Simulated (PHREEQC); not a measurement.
PHREEQC input (ion-association model, wateq4f.dat):

```
SOLUTION 1
  temp 13
  units mmol/kgw
  pH 7 charge
  S(-2) 8.4
  Na 8.4
  B 0.2
END
```

Output (species under 1e-08 mol/kgw left out):

```
Initial solution 1.

-----------------------------Solution composition------------------------------

	Elements           Molality       Moles

	B                 2.000e-04   2.000e-04
	Na                8.400e-03   8.400e-03
	S(-2)             8.400e-03   8.400e-03

----------------------------Description of solution----------------------------

                                       pH  =   9.082      Charge balance
                                       pe  =   4.000
                        Activity of water  =   1.000
                 Ionic strength (mol/kgw)  =   8.401e-03
                       Mass of water (kg)  =   1.000e+00
                 Total alkalinity (eq/kg)  =   8.400e-03
                       Temperature (°C)  =  13.00
                  Electrical balance (eq)  =   1.368e-17
 Percent error, 100*(Cat-|An|)/(Cat+|An|)  =   0.00
                               Iterations  =   8
                                  Total H  = 1.110214e+02
                                  Total O  = 5.550682e+01

----------------------------Distribution of species----------------------------

                                               Log       Log       Log    mole V
   Species          Molality    Activity  Molality  Activity     Gamma  cm³/mol

   OH-             5.055e-06   4.594e-06    -5.296    -5.338    -0.041     (0)
   H2O             5.551e+01   9.997e-01     1.744    -0.000     0.000     18.03
B             2.000e-04
   H3BO3           1.241e-04   1.243e-04    -3.906    -3.905     0.001     (0)
   H2BO3-          7.592e-05   6.882e-05    -4.120    -4.162    -0.043     (0)
Na            8.400e-03
   Na+             8.400e-03   7.655e-03    -2.076    -2.116    -0.040     (0)
S(-2)         8.400e-03
   HS-             8.318e-03   7.560e-03    -2.080    -2.121    -0.041     (0)
   H2S             8.165e-05   8.181e-05    -4.088    -4.087     0.001     (0)
   S-2             6.766e-07   4.686e-07    -6.170    -6.329    -0.159     (0)

------------------------------Saturation indices-------------------------------

  Phase               SI** log IAP   log K(286 K,   1 atm)

  H2(g)           -26.16    -29.26   -3.10  H2
  H2O(g)           -1.83     -0.00    1.83  H2O
  H2S(g)           -3.23     -4.09   -0.86  H2S
  O2(g)           -35.10    -37.89   -2.79  O2
  Sulfur           16.94      1.67  -15.27  S

**For a gas, SI = log10(fugacity). Fugacity = pressure * phi / 1 atm.
  For ideal gases, phi = 1.
```

No solid was allowed to form. At this temperature some constants are extrapolated from 25 °C, and those without enthalpy data are left unchanged. The polysulfide entries of wateq4f.dat were taken out for this run. Rows of some solids may be left out of the saturation table. The pe isn't typed and stays at its default of 4, so the indices of metals, sulfur and redox gases mean little. Solids whose constants lack an enthalpy keep their 25 °C log K in the table.
